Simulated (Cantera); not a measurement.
Predominance diagram of Mg at 900 K against the partial pressures of O₂ and Cl₂ (log10, bar). Standard-state values (1 bar) from the NASA 1993 polynomials, evaluated with Cantera. Candidates: Mg(s), MgCl₂(s), MgO(s). Only these pure phases compete in this equilibrium. Not in the tables: oxide halides.

Which phase is stable at these pairs, and which metal-bearing vapour leads over it? (-24, -5.3); (-35.2, -17.9); (-33.3, -13.1); (-37, -10); (-33.3, 1); (-33.3, -16.3); (-7.4, -21)


| log p(O₂) | log p(Cl₂) | phase | chief vapour | log p (bar) |
|---|---|---|---|---|
| -24 | -5.3 | MgCl₂(s) | MgCl₂ | -5.1 |
| -35.2 | -17.9 | MgO(s) | MgCl₂ | -5.7 |
| -33.3 | -13.1 | MgCl₂(s) | MgCl₂ | -5.1 |
| -37 | -10 | MgCl₂(s) | MgCl₂ | -5.1 |
| -33.3 | 1 | MgCl₂(s) | MgCl₂ | -5.1 |
| -33.3 | -16.3 | MgO(s) | MgCl₂ | -5.1 |
| -7.4 | -21 | MgO(s) | MgCl₂ | -22.7 |
